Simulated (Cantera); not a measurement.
Cantera run, input and output.

```python
import numpy as np
import cantera as ct

gas = ct.Solution("gri30.yaml")
gas.TPX = 948, 101325, {'C2H4': 0.016, 'O2': 0.031, 'N2': 1}
reactor = ct.IdealGasConstPressureReactor(gas, energy="off", clone=False)
net = ct.ReactorNet([reactor])
net.rtol, net.atol = 1e-08, 1e-18
show = ['C2H4', 'O2', 'NO2', 'CH2', 'OH', 'CH3']
times = np.geomspace(2e-05, 90, 14)

steps = ct.SolutionArray(gas, extra=["t"])
rows = []
print(f"{'t/s':>10s}{'T/K':>9s}{'P/Pa':>11s}" + "".join(f"{s:>11s}" for s in show))
for t in times:
    while net.time < t:
        t_next = net.step()
        steps.append(gas.state, t=t_next)
    rows.append([np.interp(t, steps.t, y) for y in (steps.T, steps.P, *steps(*show).X.T)])
    print(f"{t:10.3e}{rows[-1][0]:9.1f}{rows[-1][1]:11.4g}" + "".join(f"{x:11.3e}" for x in rows[-1][2:]))
rate = np.gradient(steps.T, steps.t)
print("integrator steps:", len(steps.t))
if steps.T.max() > steps.T[0] + 200:
    print(f"time of steepest temperature rise: {steps.t[rate.argmax()]:.4e} s")
gas.TPX = 948, 101325, {'C2H4': 0.016, 'O2': 0.031, 'N2': 1}
gas.equilibrate("TP")
print(f"equilibrium (TP): T = {gas.T:.1f} K  " + "  ".join(f"{s} {gas[s].X[0]:.3e}" for s in show))
```

It prints:

```
       t/s      T/K       P/Pa       C2H4         O2        NO2        CH2         OH        CH3
 2.000e-05    948.0  1.013e+05  1.528e-02  2.961e-02  3.712e-42  1.069e-28  3.441e-19  2.696e-18
 6.499e-05    948.0  1.013e+05  1.528e-02  2.961e-02  4.828e-41  6.209e-28  7.266e-19  1.093e-17
 2.112e-04    948.0  1.013e+05  1.528e-02  2.961e-02  6.336e-40  2.764e-27  8.390e-19  3.996e-17
 6.861e-04    948.0  1.013e+05  1.528e-02  2.961e-02  7.847e-39  1.022e-26  8.912e-19  1.304e-16
 2.229e-03    948.0  1.013e+05  1.528e-02  2.961e-02  8.967e-38  3.772e-26  1.070e-18  3.831e-16
 7.244e-03    948.0  1.013e+05  1.528e-02  2.961e-02  1.166e-36  1.532e-25  1.431e-18  8.840e-16
 2.354e-02    948.0  1.013e+05  1.528e-02  2.961e-02  1.657e-35  6.360e-25  1.806e-18  1.328e-15
 7.648e-02    948.0  1.013e+05  1.528e-02  2.961e-02  2.849e-34  2.495e-24  2.288e-18  1.640e-15
 2.485e-01    948.0  1.013e+05  1.528e-02  2.961e-02  7.950e-33  1.118e-23  4.311e-18  2.880e-15
 8.074e-01    948.0  1.013e+05  1.528e-02  2.961e-02  9.249e-31  9.815e-23  2.231e-17  1.391e-14
 2.624e+00    948.0  1.013e+05  1.528e-02  2.961e-02  1.735e-26  1.262e-20  2.488e-15  1.492e-12
 8.525e+00    948.0  1.013e+05  6.202e-04  1.442e-04  3.446e-13  2.532e-12  5.323e-10  1.843e-07
 2.770e+01    948.0  1.013e+05  4.956e-04  7.425e-06  1.907e-14  4.469e-14  3.311e-11  2.039e-08
 9.000e+01    948.0  1.013e+05  4.814e-04  1.207e-06  3.119e-15  2.430e-15  7.040e-12  4.339e-09
integrator steps: 2281
equilibrium (TP): T = 948.0 K  C2H4 6.296e-14  O2 1.246e-22  NO2 8.823e-28  CH2 7.182e-23  OH 6.699e-14  CH3 7.478e-14
```

Model: GRI-Mech 3.0 (53 species, 325 reactions), integrated in Cantera. GRI-Mech 3.0 was tuned for natural gas; its chemistry of ethylene as a main component is partial and can be far from experiment. Below about 1000 K GRI-Mech 3.0 lacks low-temperature oxidation paths. The temperature is held fixed by assumption; the heat of reaction is taken as removed at once.
